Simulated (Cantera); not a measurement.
A closed system holds: 1 mol acetone, 4.4 mol CO2, 20 mol H2, 0.069 mol H2O, held at 1352 °C and 22.0 bar.

Equilibrium computed with Cantera from the NASA thermochemical tables; the gas is ideal and each condensed phase is pure. Candidate condensed phases: C, C6H6, C7H8, C8H18, H2O; 110 gas species. The feed counts by its element totals alone. Rates play no part.

Base state: H2 0.683, CO 0.234, H2O 0.0735, CO2 0.00812, CH4 0.000542, H 1.24e-5 (mole fractions); condensed: gas only.

Task: What changes in the equilibrium state with this change: temperature from 1352 °C to 2600 °C?

Result: 
```tsv
species	before	after
H2	0.683	0.665
CO	0.234	0.237
H2O	0.0735	0.0758
H	1.24e-5	0.0183
CO2	0.00812	0.00379
OH	5.64e-8	0.000625
O	<1e-9	1.07e-5
```
